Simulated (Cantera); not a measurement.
What does this Cantera script print?

```python
import numpy as np
import cantera as ct

gas_names = """
    F O O2
""".split()
cond_names = """
    SrO(s) SrO(L) SrF2(s) SrF2(L)
""".split()


# ... load() reads the species with a 1 bar reference pressure and builds the phases ...
species = {s.name: s for s in load("nasa_gas.yaml", gas_names) + load("nasa_condensed.yaml", cond_names)}
# Each term lists the table entries of one substance; the one whose range holds T is used.
reactions = {
    '2 F(g) + SrO = O(g) + SrF2':
        [(-2, ['F']), (-1, ['SrO(s)', 'SrO(L)']), (1, ['O']), (1, ['SrF2(s)', 'SrF2(L)'])],
    '2 SrF2 + O2(g) = 2 SrO + 4 F(g)':
        [(-2, ['SrF2(s)', 'SrF2(L)']), (-1, ['O2']), (2, ['SrO(s)', 'SrO(L)']), (4, ['F'])],
}


def pick(names, T):
    return next(species[n] for n in names if species[n].thermo.min_temp <= T <= species[n].thermo.max_temp)


results = []
for label, terms in reactions.items():
    print(label)
    print("     T/K   dH/kJ  dS/(J/K)   dG/kJ   log10 K")
    for T in [300, 1675, 1725, 1775, 1825, 1875, 1925, 1975, 2025]:
        used = [(nu, pick(names, T)) for nu, names in terms]
        dH = sum(nu * s.thermo.h(T) for nu, s in used) / 1e6
        dS = sum(nu * s.thermo.s(T) for nu, s in used) / 1e3
        dG = dH - T * dS / 1e3
        logK = -dG * 1e6 / (ct.gas_constant * T * np.log(10))
        results.append((label, T, dH, dS, dG, logK, [s.name for _, s in used]))
        print(f"{T:8g} {dH:8.1f} {dS:8.1f} {dG:8.1f} {logK:8.2f}")
```

It prints:

```
2 F(g) + SrO = O(g) + SrF2
     T/K   dH/kJ  dS/(J/K)   dG/kJ   log10 K
     300   -534.9   -129.6   -496.1    86.37
    1675   -506.8   -107.5   -326.7    10.19
    1725   -504.6   -106.2   -321.4     9.73
    1775   -473.8    -88.6   -316.5     9.31
    1825   -473.0    -88.2   -312.1     8.93
    1875   -472.2    -87.7   -307.7     8.57
    1925   -471.4    -87.3   -303.3     8.23
    1975   -470.7    -86.9   -299.0     7.91
    2025   -469.9    -86.6   -294.6     7.60
2 SrF2 + O2(g) = 2 SrO + 4 F(g)
     T/K   dH/kJ  dS/(J/K)   dG/kJ   log10 K
     300   1568.2    376.3   1455.4  -253.40
    1675   1522.7    348.0    939.9   -29.31
    1725   1518.8    345.6    922.6   -27.94
    1775   1457.3    310.5    906.2   -26.67
    1825   1455.9    309.7    890.7   -25.49
    1875   1454.5    309.0    875.2   -24.38
    1925   1453.2    308.3    859.8   -23.33
    1975   1451.8    307.6    844.4   -22.33
    2025   1450.5    306.9    829.0   -21.38
```

Cantera with NASA thermochemical tables; ideal gases at 1 bar, condensed phases pure. Condensed species are held in their standard states even where they would react or evaporate.
